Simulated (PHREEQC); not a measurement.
Part of a PHREEQC output (ion-association model, wateq4f.dat) (species under 1e-09 mol/kgw left out):

```
Initial solution 1.

-----------------------------Solution composition------------------------------

	Elements           Molality       Moles

	Cl                1.400e-01   1.400e-01
	K                 1.700e-01   1.700e-01
	S(6)              1.500e-02   1.500e-02

----------------------------Description of solution----------------------------

                                       pH  =   7.123      Charge balance
                                       pe  =   4.000
                        Activity of water  =   0.995
                 Ionic strength (mol/kgw)  =   1.778e-01
                       Mass of water (kg)  =   1.000e+00
                 Total alkalinity (eq/kg)  =  -8.195e-18
                       Temperature (°C)  =  20.00
                  Electrical balance (eq)  =  -6.946e-14
 Percent error, 100*(Cat-|An|)/(Cat+|An|)  =  -0.00
                               Iterations  =   4
                                  Total H  = 1.110124e+02
                                  Total O  = 5.556622e+01

----------------------------Distribution of species----------------------------

                                               Log       Log       Log    mole V
   Species          Molality    Activity  Molality  Activity     Gamma  cm³/mol

   OH-             1.249e-07   8.972e-08    -6.903    -7.047    -0.144     (0)
   H+              9.367e-08   7.526e-08    -7.028    -7.123    -0.095      0.00
   H2O             5.551e+01   9.945e-01     1.744    -0.002     0.000     18.05
Cl            1.400e-01
   Cl-             1.400e-01   1.012e-01    -0.854    -0.995    -0.141     (0)
K             1.700e-01
   K+              1.664e-01   1.203e-01    -0.779    -0.920    -0.141     (0)
   KSO4-           3.596e-03   2.715e-03    -2.444    -2.566    -0.122     (0)
S(6)          1.500e-02
   SO4-2           1.140e-02   3.511e-03    -1.943    -2.455    -0.512     (0)
   KSO4-           3.596e-03   2.715e-03    -2.444    -2.566    -0.122     (0)
   HSO4-           3.125e-08   2.309e-08    -7.505    -7.637    -0.131     (0)

------------------------------Saturation indices-------------------------------

  Phase               SI** log IAP   log K(293 K,   1 atm)

  H2(g)           -22.25    -25.37   -3.13  H2
  H2O(g)           -1.64     -0.00    1.64  H2O
  O2(g)           -40.42    -43.28   -2.85  O2

**For a gas, SI = log10(fugacity). Fugacity = pressure * phi / 1 atm.
  For ideal gases, phi = 1.
```

Q: What share of the K does its main species hold, and what mean charge does dissolved K carry?

A: K+ holds 98 % of the K; over all its species the charge per K is 0.96.

This is a speciation only: nothing precipitates in the calculation. Rows of some solids may be left out of the saturation table. The pe isn't typed and stays at its default of 4, so the indices of metals, sulfur and redox gases mean little.
